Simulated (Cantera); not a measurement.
Feed: 1 mol Ti(NMe2)4, 9.5 mol O2, at 1100 °C and 15.0 mbar.

Method: chemical equilibrium by Gibbs-energy minimisation in Cantera with the NASA 1993 tables (ideal gas, pure condensed phases). Candidate condensed phases: C, C6H6, C7H8, C8H18, H2O, Ti, TiC, TiN, TiO, TiO2, Ti2O3, Ti3O5, Ti4O7; 139 gas species. The feed counts by its element totals alone. Rates play no part.

Base state: H2O 0.284, H2 0.262, CO 0.238, CO2 0.125, N2 0.0909, H 1.39e-5 (mole fractions); condensed: TiO2(rutile).

### Question
What changes in the equilibrium state with this change: Ti(NMe2)4 replaced by TiCl4?

### Answer
| species | before | after |
|---|---|---|
| O2 | <1e-9 | 0.780 |
| Cl2 | 0 | 0.147 |
| Cl | 0 | 0.0722 |
| H2O | 0.284 | 0 |
| H2 | 0.262 | 0 |
| CO | 0.238 | 0 |
| CO2 | 0.125 | 0 |
| N2 | 0.0909 | 0 |
| ClO | 0 | 0.000229 |
| H | 1.39e-5 | 0 |
| TiO2(rutile), mol | 1.00 | 1.000 |
Further candidate phases: TiCl2, TiCl3, TiCl4.

### Question
What changes in the equilibrium state with this change: O2 from 9.5 to 0.07 mol?

### Answer
```json
[
 {"species": "H2", "before": "0.262", "after": "0.880"},
 {"species": "N2", "before": "0.0909", "after": "0.110"},
 {"species": "CO", "before": "0.238", "after": "0.0103"},
 {"species": "H2O", "before": "0.284", "after": "6.33e-7"},
 {"species": "CO2", "before": "0.125", "after": "3.59e-9"},
 {"species": "HCN", "before": "<1e-9", "after": "0.000124"},
 {"species": "CH4", "before": "<1e-9", "after": "5.84e-5"},
 {"species": "H", "before": "1.39e-5", "after": "2.56e-5"},
 {"species": "TiO2(rutile), mol", "before": "1.00", "after": "0"},
 {"species": "C(graphite), mol", "before": "0", "after": "7.86"},
 {"species": "TiN(s), mol", "before": "0", "after": "1.00"}
]
```
TiN: taken at fixed stoichiometry.
